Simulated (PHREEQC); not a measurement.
A made-up water analysis in mmol/kgw, 25 °C, pH 7.1, pe 2.9:

```tsv
constituent	mmol/kgw
Na	7.64
K	0.371
Ca	11.9
Mg	1.29
Cl	16.3
S(6)	6.18
Alkalinity (meq/kgw)	5.86
Ba	0.0108
Fe(2)	0.421
Mn(2)	0.227
```

Cl is adjusted to close the charge balance.
Valence states are taken as typed.

Model: ion-association model, wateq4f.dat, run in PHREEQC.

Question: The ionic strength comes out as 0.0462 mol/kgw. What activity coefficients do SO4-2, FeHCO3+, NaSO4-, MnCl+, Fe+2 get?

Answer: SO4-2 0.47, FeHCO3+ 0.83, NaSO4- 0.83, MnCl+ 0.83, Fe+2 0.49.

This is a speciation only: nothing precipitates in the calculation. Examples of supersaturated solids here: Barite, Siderite. Others may be too. Species that the database lacks are ignored.
